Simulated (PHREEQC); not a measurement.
PHREEQC input (ion-association model, phreeqc.dat):

```
SOLUTION 1
  temp 25
  units mol/kgw
  pH 7 charge
  S(-2) 0.00019
END
```

Output (species under 1e-12 mol/kgw left out):

```
Initial solution 1.

-----------------------------Solution composition------------------------------

	Elements           Molality       Moles

	S(-2)             1.900e-04   1.900e-04

----------------------------Description of solution----------------------------

                                       pH  =   5.337      Charge balance
                                       pe  =   4.000
    Specific Conductance (µS/cm,  25°C)  = 1
                        Density (g/cm³)  =   0.99704
                               Volume (L)  =   1.00297
                        Activity of water  =   1.000
                 Ionic strength (mol/kgw)  =   4.617e-06
                       Mass of water (kg)  =   1.000e+00
                 Total alkalinity (eq/kg)  =  -7.794e-15
                       Temperature (°C)  =  25.00
                  Electrical balance (eq)  =   7.794e-15
 Percent error, 100*(Cat-|An|)/(Cat+|An|)  =   0.00
                               Iterations  =   6
                                  Total H  = 1.110128e+02
                                  Total O  = 5.550622e+01

----------------------------Distribution of species----------------------------

                                               Log       Log       Log    mole V
   Species          Molality    Activity  Molality  Activity     Gamma  cm³/mol

   H+              4.617e-06   4.606e-06    -5.336    -5.337    -0.001      0.00
   OH-             2.203e-09   2.198e-09    -8.657    -8.658    -0.001     -4.14
   H2O             5.551e+01   1.000e+00     1.744    -0.000     0.000     18.07
S(-2)         1.900e-04
   H2S             1.854e-04   1.854e-04    -3.732    -3.732     0.000     37.16
   HS-             4.615e-06   4.604e-06    -5.336    -5.337    -0.001     20.58

------------------------------Saturation indices-------------------------------

  Phase               SI** log IAP   log K(298 K,   1 atm)

  H2(g)           -18.72    -21.82   -3.10  H2
  H2O(g)           -1.50     -0.00    1.50  H2O
  H2S(g)           -2.68    -10.67   -7.99  H2S
  O2(g)           -45.84    -48.73   -2.89  O2
  Sulfur           10.06     14.94    4.88  S

**For a gas, SI = log10(fugacity). Fugacity = pressure * phi / 1 atm.
  For ideal gases, phi = 1.
```

This is a speciation only: nothing precipitates in the calculation. Species that the database lacks are ignored. Rows of some solids may be left out of the saturation table. The pe isn't typed and stays at its default of 4, so the indices of metals, sulfur and redox gases mean little.
